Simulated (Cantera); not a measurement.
An adiabatic, constant-volume homogeneous reactor starts with CH₄ : C₂H₆ : O₂ : N₂ = 1 : 0.031 : 1.92 : 7.21 (molar parts), equivalence ratio 1.1, at 1075 K and 0.540 bar. Integrator tolerance rtol = 1e-08.

Computed with Cantera and GRI-Mech 3.0 (53 species, 325 reactions).

```tsv
quantity	before	after
time of steepest temperature rise	0.192 s	75.3 ms
temperature at 0.400 s	2766 K	2844 K
equilibrium temperature	2766 K	2844 K
x(CH₄) at 0.400 s	<1e-12 (gas-phase equilibrium <1e-12)	<1e-12 (gas-phase equilibrium <1e-12)
x(C₂H₆) at 0.400 s	<1e-12 (gas-phase equilibrium <1e-12)	<1e-12 (gas-phase equilibrium <1e-12)
x(O₂) at 0.400 s	0.0114 (gas-phase equilibrium 0.0114)	0.00943 (gas-phase equilibrium 0.00943)
x(CH₂O) at 0.400 s	6.95e-10 (gas-phase equilibrium 6.95e-10)	1.72e-9 (gas-phase equilibrium 1.72e-9)
x(H₂O) at 0.400 s	0.159 (gas-phase equilibrium 0.159)	0.164 (gas-phase equilibrium 0.164)
x(H₂O₂) at 0.400 s	2.43e-7 (gas-phase equilibrium 2.43e-7)	4.39e-7 (gas-phase equilibrium 4.39e-7)
x(HO₂) at 0.400 s	4.17e-6 (gas-phase equilibrium 4.17e-6)	5.60e-6 (gas-phase equilibrium 5.60e-6)
```

Question: Which change was made?
A) pressure from 0.540 bar to 5.00 bar
B) initial temperature 1075 to 1750 K
C) initial temperature 1075 to 1000 K
D) pressure from 0.540 bar to 1.50 bar

Answer: D, pressure from 0.540 bar to 1.50 bar
